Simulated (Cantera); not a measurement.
Input (Python, Cantera):

```python
import numpy as np
import cantera as ct

gas = ct.Solution("gri30.yaml")
gas.TPX = 748, 1000000, {'CH4': 1, 'H2': 0.54, 'O2': 2.27, 'N2': 8.54}
inlet = ct.Reservoir(gas, clone=True)
gas.equilibrate("HP")  # start burning
reactor = ct.IdealGasConstPressureReactor(gas, energy="on", clone=False)
exhaust = ct.Reservoir(gas, clone=True)
tau = [0.039, 0.019, 0.0096, 0.0048, 0.0024, 0.0012, 0.00058, 0.00029, 0.00014, 7.1e-05, 3.5e-05, 1.8e-05, 8.7e-06][0]
for a, b in ((inlet, reactor), (reactor, exhaust)):
    ct.MassFlowController(a, b, mdot=lambda t: reactor.mass / tau)
net = ct.ReactorNet([reactor])
show = ['CH4', 'H2', 'O2', 'O', 'CH2CO', 'OH', 'H2O2']

rows = []
print(f"{'tau/s':>10s}{'T/K':>9s}" + "".join(f"{s:>11s}" for s in show))
for tau in [0.039, 0.019, 0.0096, 0.0048, 0.0024, 0.0012, 0.00058, 0.00029, 0.00014, 7.1e-05, 3.5e-05, 1.8e-05, 8.7e-06]:
    net.initial_time = 0.0
    net.advance(30 * tau)
    before = gas.X
    net.advance(40 * tau)
    drift = np.max(np.abs(gas.X - before) / (gas.X + 1e-9))
    rows.append([gas.T, *gas[show].X, drift])
    print(f"{tau:10.3e}{gas.T:9.1f}" + "".join(f"{x:11.3e}" for x in gas[show].X))
```

Result:

```
     tau/s      T/K        CH4         H2         O2          O      CH2CO         OH       H2O2
 3.900e-02   2536.6  5.436e-07  5.828e-03  6.089e-03  4.333e-04  3.561e-10  5.333e-03  3.755e-07
 1.900e-02   2536.4  1.102e-06  5.843e-03  6.214e-03  4.412e-04  7.296e-10  5.380e-03  3.806e-07
 9.600e-03   2535.8  2.137e-06  5.877e-03  6.422e-03  4.547e-04  1.443e-09  5.457e-03  3.891e-07
 4.800e-03   2534.3  4.133e-06  5.956e-03  6.762e-03  4.778e-04  2.897e-09  5.583e-03  4.032e-07
 2.400e-03   2530.5  7.860e-06  6.125e-03  7.271e-03  5.151e-04  5.896e-09  5.772e-03  4.244e-07
 1.200e-03   2522.6  1.463e-05  6.453e-03  7.993e-03  5.742e-04  1.226e-08  6.043e-03  4.554e-07
 5.800e-04   2507.6  2.730e-05  7.053e-03  9.056e-03  6.736e-04  2.711e-08  6.446e-03  5.032e-07
 2.900e-04   2485.1  4.806e-05  7.936e-03  1.045e-02  8.236e-04  5.849e-08  6.968e-03  5.697e-07
 1.400e-04   2451.2  8.505e-05  9.232e-03  1.239e-02  1.063e-03  1.308e-07  7.648e-03  6.701e-07
 7.100e-05   2409.7  1.440e-04  1.078e-02  1.472e-02  1.375e-03  2.745e-07  8.336e-03  8.003e-07
 3.500e-05   2355.6  2.541e-04  1.271e-02  1.778e-02  1.782e-03  5.998e-07  8.957e-03  9.842e-07
 1.800e-05   2293.8  4.549e-04  1.480e-02  2.157e-02  2.173e-03  1.323e-06  9.219e-03  1.220e-06
 8.700e-06   2208.6  9.784e-04  1.753e-02  2.787e-02  2.369e-03  3.854e-06  8.610e-03  1.618e-06
```

Cantera simulation using GRI-Mech 3.0 (53 species, 325 reactions); the numbers are that mechanism's predictions, not measurements.
